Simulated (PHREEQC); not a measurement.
Part of a PHREEQC output (ion-association model, wateq4f.dat) (species under 1e-09 mol/kgw left out):

```
Initial solution 1.

-----------------------------Solution composition------------------------------

	Elements           Molality       Moles

	As(5)             5.200e-06   5.200e-06
	Na                1.300e-03   1.300e-03
	S(6)              4.800e-04   4.800e-04
	Zn                4.800e-04   4.800e-04

----------------------------Description of solution----------------------------

                                       pH  =   9.558      Charge balance
                                       pe  =   4.000
                        Activity of water  =   1.000
                 Ionic strength (mol/kgw)  =   1.914e-03
                       Mass of water (kg)  =   1.000e+00
                 Total alkalinity (eq/kg)  =   1.295e-03
                       Temperature (°C)  =  65.00
                  Electrical balance (eq)  =   3.673e-14
 Percent error, 100*(Cat-|An|)/(Cat+|An|)  =   0.00
                               Iterations  =   7
                                  Total H  = 1.110137e+02
                                  Total O  = 5.550945e+01

----------------------------Distribution of species----------------------------

                                               Log       Log       Log    mole V
   Species          Molality    Activity  Molality  Activity     Gamma  cm³/mol

   OH-             4.585e-04   4.349e-04    -3.339    -3.362    -0.023     (0)
   H2O             5.551e+01   1.000e+00     1.744    -0.000     0.000     18.37
As(5)         5.200e-06
   HAsO4-2         5.058e-06   4.100e-06    -5.296    -5.387    -0.091     (0)
   AsO4-3          1.268e-07   7.903e-08    -6.897    -7.102    -0.205     (0)
   H2AsO4-         1.482e-08   1.406e-08    -7.829    -7.852    -0.023     (0)
Na            1.300e-03
   Na+             1.297e-03   1.231e-03    -2.887    -2.910    -0.023     (0)
   NaSO4-          3.146e-06   2.988e-06    -5.502    -5.525    -0.022     (0)
S(6)          4.800e-04
   SO4-2           4.766e-04   3.873e-04    -3.322    -3.412    -0.090     (0)
   NaSO4-          3.146e-06   2.988e-06    -5.502    -5.525    -0.022     (0)
   ZnSO4           2.505e-07   2.506e-07    -6.601    -6.601     0.000     (0)
Zn            4.800e-04
   Zn(OH)2         3.455e-04   3.457e-04    -3.462    -3.461     0.000     (0)
   ZnOH+           1.275e-04   1.210e-04    -3.895    -3.917    -0.023     (0)
   Zn(OH)3-        4.163e-06   3.949e-06    -5.381    -5.403    -0.023     (0)
   Zn+2            2.580e-06   2.103e-06    -5.588    -5.677    -0.089     (0)
   ZnSO4           2.505e-07   2.506e-07    -6.601    -6.601     0.000     (0)
   Zn(OH)4-2       2.791e-09   2.262e-09    -8.554    -8.646    -0.091     (0)

------------------------------Saturation indices-------------------------------

  Phase               SI** log IAP   log K(338 K,   1 atm)

  As2O5(cr)       -37.50    -29.93    7.57  As2O5
  Bianchite        -7.31     -9.09   -1.78  ZnSO4:6H2O
  Goslarite        -7.42     -9.09   -1.67  ZnSO4:7H2O
  H2(g)           -27.12    -30.42   -3.30  H2
  H2O(g)           -0.60     -0.00    0.60  H2O
  Mirabilite       -9.76     -9.23    0.53  Na2SO4:10H2O
  O2(g)           -17.08    -20.16   -3.08  O2
  Thenardite       -9.00     -9.23   -0.23  Na2SO4
  Zincite(c)        4.19     13.44    9.24  ZnO
  Zincosite       -10.43     -9.09    1.35  ZnSO4
  Zn(OH)2-a         0.99     13.44   12.45  Zn(OH)2
  Zn(OH)2-b         1.69     13.44   11.75  Zn(OH)2
  Zn(OH)2-c         1.24     13.44   12.20  Zn(OH)2
  Zn(OH)2-e         1.94     13.44   11.50  Zn(OH)2
  Zn(OH)2-g         1.73     13.44   11.71  Zn(OH)2
  Zn2(OH)2SO4      -3.15      4.35    7.50  Zn2(OH)2SO4
  Zn3O(SO4)2      -18.38     -4.74   13.64  ZnO:2ZnSO4
  Zn4(OH)6SO4       2.83     31.23   28.40  Zn4(OH)6SO4
  ZnMetal         -36.25    -13.68   22.57  Zn
  ZnO(a)            2.13     13.44   11.31  ZnO
  ZnSO4:H2O        -7.60     -9.09   -1.49  ZnSO4:H2O

**For a gas, SI = log10(fugacity). Fugacity = pressure * phi / 1 atm.
  For ideal gases, phi = 1.
```

Q: What share of the Zn does its main species hold, and what mean charge does dissolved Zn carry?

A: Zn(OH)2 holds 72 % of the Zn; over all its species the charge per Zn is 0.27.

This is a speciation only: nothing precipitates in the calculation. Examples of supersaturated solids here: Zincite(c) (slow to form). Others may be too. Species that the database lacks are ignored. At this temperature some constants are extrapolated from 25 °C, and those without enthalpy data are left unchanged. The database has no arsenate complexes of Zn. Rows of some solids may be left out of the saturation table. The pe isn't typed and stays at its default of 4, so the indices of metals, sulfur and redox gases mean little. Solids whose constants lack an enthalpy keep their 25 °C log K in the table.
